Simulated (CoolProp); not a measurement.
The fluid at 293.15 K and 0.225 MPa is throttled through a valve to 0.046 MPa with no heat exchange. The same conditions are run with several fluids, on thermodynamics alone (safety and materials aside).

Values from CoolProp's reference Helmholtz-energy equation of state of each fluid (isobutane: Bücker 2006; R115: Lemmon 2016; R227EA: Lemmon 2016; CHF3 (R23): Penoncello 2003; C3F8 (R218): Lemmon 2006).

Rank isobutane, R115, R227EA, CHF3 (R23), C3F8 (R218) by temperature change (K), highest first.

CHF3 (R23) (-2.4), C3F8 (R218) (-2.5), R115 (-2.6), R227EA (-3.6), isobutane (-4.3)

| fluid | final density (kg/m³) |
|---|---|
| isobutane | 1.13 |
| R115 | 2.97 |
| R227EA | 3.29 |
| CHF3 (R23) | 1.34 |
| C3F8 (R218) | 3.62 |
